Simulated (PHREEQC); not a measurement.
**Acid mine or pickling water: speciation**

Model water analysis in mg/L, 41 °C, pH 1.98, pe 9.4: Na 164; K 250; Ca 343; Mg 98.7; Cl 261; S(6) as SO4 2690; Fe(3) 98.8; Si as SiO2 10.9.

Valence states are taken as typed.

Model: ion-association model, wateq4f.dat, run in PHREEQC.

Problem. Give the saturation index SI = log(IAP/K) of Gypsum (CaSO4:2H2O), Jarosite-K (KFe3(SO4)2(OH)6), Jarosite-Na (NaFe3(SO4)2(OH)6), Hematite (Fe2O3), Epsomite (MgSO4:7H2O), Goethite (FeOOH), Quartz (SiO2), before anything precipitates. Which could form?

Solution. Gypsum -0.32; Jarosite-K +0.84; Jarosite-Na -2.84; Hematite +7.37; Epsomite -3.25; Goethite +2.65; Quartz +0.02. Supersaturated: Jarosite-K, Hematite, Goethite, Quartz. (pH 1.98.)

Away from 25 °C the constants follow the database's enthalpies or fits; those with neither stay at their 25 °C values.

A positive SI says that a solid can form, not how fast.
